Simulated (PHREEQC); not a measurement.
Part of a PHREEQC output (ion-association model, phreeqc.dat) (species under 1e-09 mol/kgw left out):

```
Initial solution 1.

-----------------------------Solution composition------------------------------

	Elements           Molality       Moles

	Al                2.200e-03   2.200e-03
	C(4)              1.392e-03   1.392e-03  Equilibrium with CO2(g)
	Mg                1.300e-01   1.300e-01
	S(6)              1.333e-01   1.333e-01

----------------------------Description of solution----------------------------

                                       pH  =   4.195      Charge balance
                                       pe  =   4.000
    Specific Conductance (µS/cm,  70°C)  = 14513
                        Density (g/cm³)  =   0.99300
                               Volume (L)  =   1.02326
                        Activity of water  =   0.997
                 Ionic strength (mol/kgw)  =   1.589e-01
                       Mass of water (kg)  =   1.000e+00
                 Total alkalinity (eq/kg)  =  -9.574e-16
                       Total CO2 (mol/kg)  =   1.392e-03
                       Temperature (°C)  =  70.00
                  Electrical balance (eq)  =  -7.216e-16
 Percent error, 100*(Cat-|An|)/(Cat+|An|)  =  -0.00
                               Iterations  =  15
                                  Total H  = 1.110132e+02
                                  Total O  = 5.604258e+01

----------------------------Distribution of species----------------------------

                                               Log       Log       Log    mole V
   Species          Molality    Activity  Molality  Activity     Gamma  cm³/mol

   H+              8.053e-05   6.385e-05    -4.094    -4.195    -0.101      0.00
   OH-             3.576e-09   2.523e-09    -8.447    -8.598    -0.151     -3.54
   H2O             5.551e+01   9.971e-01     1.744    -0.001     0.000     18.43
Al            2.200e-03
   AlSO4+          1.283e-03   9.317e-04    -2.892    -3.031    -0.139     (0)
   Al(SO4)2-       5.557e-04   4.037e-04    -3.255    -3.394    -0.139     (0)
   Al+3            1.255e-04   1.553e-05    -3.901    -4.809    -0.907    -43.83
   Al(OH)2+        1.185e-04   8.804e-05    -3.926    -4.055    -0.129     (0)
   AlOH+2          1.152e-04   3.509e-05    -3.939    -4.455    -0.516    -28.62
   Al(OH)3         2.232e-06   2.315e-06    -5.651    -5.635     0.016     (0)
   Al(OH)4-        2.781e-07   2.020e-07    -6.556    -6.695    -0.139     (0)
   AlHSO4+2        3.328e-08   9.824e-09    -7.478    -8.008    -0.530     (0)
C(4)          1.392e-03
   CO2             1.374e-03   1.425e-03    -2.862    -2.846     0.016     36.77
   HCO3-           1.472e-05   1.094e-05    -4.832    -4.961    -0.129     26.50
   MgHCO3+         3.335e-06   2.389e-06    -5.477    -5.622    -0.145      6.19
   (CO2)2          1.135e-07   1.178e-07    -6.945    -6.929     0.016     73.54
Mg            1.300e-01
   MgSO4           9.106e-02   9.445e-02    -1.041    -1.025     0.016      6.87
   Mg+2            3.894e-02   1.288e-02    -1.410    -1.890    -0.480    -22.43
   MgHCO3+         3.335e-06   2.389e-06    -5.477    -5.622    -0.145      6.19
   MgOH+           3.279e-08   2.493e-08    -7.484    -7.603    -0.119     (0)
S(6)          1.333e-01
   MgSO4           9.106e-02   9.445e-02    -1.041    -1.025     0.016      6.87
   SO4-2           3.955e-02   1.143e-02    -1.403    -1.942    -0.539     17.76
   AlSO4+          1.283e-03   9.317e-04    -2.892    -3.031    -0.139     (0)
   Al(SO4)2-       5.557e-04   4.037e-04    -3.255    -3.394    -0.139     (0)
   HSO4-           2.975e-04   2.193e-04    -3.526    -3.659    -0.132     41.88
   AlHSO4+2        3.328e-08   9.824e-09    -7.478    -8.008    -0.530     (0)

------------------------------Saturation indices-------------------------------

  Phase               SI** log IAP   log K(343 K,   1 atm)

  Al(OH)3(a)       -0.48      7.77    8.25  Al(OH)3
  CO2(g)           -1.00     -2.85   -1.85  CO2	 Pressure   0.1 atm, phi 1.000
  Gibbsite          1.85      7.77    5.92  Al(OH)3
  H2(g)           -16.57    -19.71   -3.14  H2
  H2O(g)           -0.52     -0.00    0.51  H2O
  O2(g)           -37.26    -40.35   -3.09  O2

**For a gas, SI = log10(fugacity). Fugacity = pressure * phi / 1 atm.
  For ideal gases, phi = 1.
```

### Question
What share of the S does its main species hold, and what mean charge does dissolved S carry?

### Answer
MgSO4 holds 68 % of the S; over all its species the charge per S is -0.59.

Precipitation was switched off in this run. Examples of supersaturated solids here: Gibbsite (slow to form). Others may be too. Constants without temperature data keep their 25 °C values here. Rows of some solids may be left out of the saturation table. The pe isn't typed and stays at its default of 4, so the indices of metals, sulfur and redox gases mean little. Solids whose constants lack an enthalpy keep their 25 °C log K in the table.
